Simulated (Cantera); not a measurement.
Input: 1 mol SiH2Cl2, a varied amount of C3H8, 15 mol H2, 0.028 mol CH4, equilibrated at 100000 Pa.

Method: chemical equilibrium by Gibbs-energy minimisation in Cantera with the NASA 1993 tables (ideal gas, pure condensed phases). Candidate condensed phases: C, C6H6, C7H8, C8H18, Si, SiC; 109 gas species. Mutual solubility and eutectic melting of coexisting phases are not modelled. The tables' values for SiCl3 are old estimates. The numbers say what is thermodynamically allowed, not how fast it happens.

Task: What condenses at these points (T in K, n(C3H8) in mol): (2598, 0.14); (2598, 0.45); (2148, 0.25); (1848, 0.094); (1098, 0.45); (1398, 0.042)?

Result: 
| T (K) | n(C3H8) in mol | condensed phases | Si condensed (%) |
|---|---|---|---|
| 2598 | 0.14 | Si + SiC | 43.2 |
| 2598 | 0.45 | C + SiC | 78.9 |
| 2148 | 0.25 | SiC | 77.6 |
| 1848 | 0.094 | Si + SiC | 66.5 |
| 1098 | 0.45 | C + SiC | 83.3 |
| 1398 | 0.042 | Si + SiC | 61.5 |
